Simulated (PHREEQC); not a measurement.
Part of a PHREEQC output (ion-association model, phreeqc.dat) (species under 1e-09 mol/kgw left out):

```
Initial solution 1.

-----------------------------Solution composition------------------------------

	Elements           Molality       Moles

	F                 2.026e-01   2.026e-01
	Na                5.600e-04   5.600e-04
	P                 2.300e-03   2.300e-03
	Si                2.100e-02   2.100e-02

----------------------------Description of solution----------------------------

                                       pH  =   1.428      Charge balance
                                       pe  =   4.000
    Specific Conductance (µS/cm,  20°C)  = 11895
                        Density (g/cm³)  =   1.00107
                               Volume (L)  =   1.00372
                        Activity of water  =   0.998
                 Ionic strength (mol/kgw)  =   6.579e-02
                       Mass of water (kg)  =   1.000e+00
                 Total alkalinity (eq/kg)  =  -2.043e-01
                       Temperature (°C)  =  20.00
                  Electrical balance (eq)  =  -2.543e-10
 Percent error, 100*(Cat-|An|)/(Cat+|An|)  =  -0.00
                               Iterations  =  18
                                  Total H  = 1.111373e+02
                                  Total O  = 5.551542e+01

----------------------------Distribution of species----------------------------

                                               Log       Log       Log    mole V
   Species          Molality    Activity  Molality  Activity     Gamma  cm³/mol

   H+              4.423e-02   3.731e-02    -1.354    -1.428    -0.074      0.00
   H2O             5.551e+01   9.975e-01     1.744    -0.001     0.000     18.05
F             2.026e-01
   HF              7.372e-02   7.484e-02    -1.132    -1.126     0.007     12.26
   SiF6-2          2.100e-02   9.055e-03    -1.678    -2.043    -0.365     43.04
   F-              1.842e-03   1.462e-03    -2.735    -2.835    -0.100     -1.18
   HF2-            4.991e-04   4.027e-04    -3.302    -3.395    -0.093     22.01
   NaF             3.759e-07   3.817e-07    -6.425    -6.418     0.007      7.06
Na            5.600e-04
   Na+             5.596e-04   4.536e-04    -3.252    -3.343    -0.091     -1.44
   NaF             3.759e-07   3.817e-07    -6.425    -6.418     0.007      7.06
P             2.300e-03
   H3PO4           1.853e-03   1.881e-03    -2.732    -2.726     0.007     47.12
   H2PO4-          4.469e-04   3.639e-04    -3.350    -3.439    -0.089     33.59
   HPO4-2          1.365e-09   5.885e-10    -8.865    -9.230    -0.365      7.66
Si            2.100e-02
   SiF6-2          2.100e-02   9.055e-03    -1.678    -2.043    -0.365     43.04

------------------------------Saturation indices-------------------------------

  Phase               SI** log IAP   log K(293 K,   1 atm)

  Chalcedony       -6.10     -9.71   -3.61  SiO2
  H2(g)           -10.90    -13.98   -3.09  H2
  H2O(g)           -1.63     -0.00    1.63  H2O
  O2(g)           -63.20    -66.05   -2.85  O2
  Quartz           -5.65     -9.71   -4.06  SiO2
  SiO2(a)          -6.95     -9.71   -2.75  SiO2

**For a gas, SI = log10(fugacity). Fugacity = pressure * phi / 1 atm.
  For ideal gases, phi = 1.
```

Problem. What share of the F does its main species hold, and what mean charge does dissolved F carry?

Solution. SiF6-2 holds 62 % of the F; over all its species the charge per F is -0.22.

This is a speciation only: nothing precipitates in the calculation. Complexes and solids missing from the database can't appear. SiF6-2 is the database's only silicon fluoride. Rows of some solids may be left out of the saturation table. The pe isn't typed and stays at its default of 4, so the indices of metals, sulfur and redox gases mean little. The printed conductance leaves out ions that have no diffusion coefficient in the database.
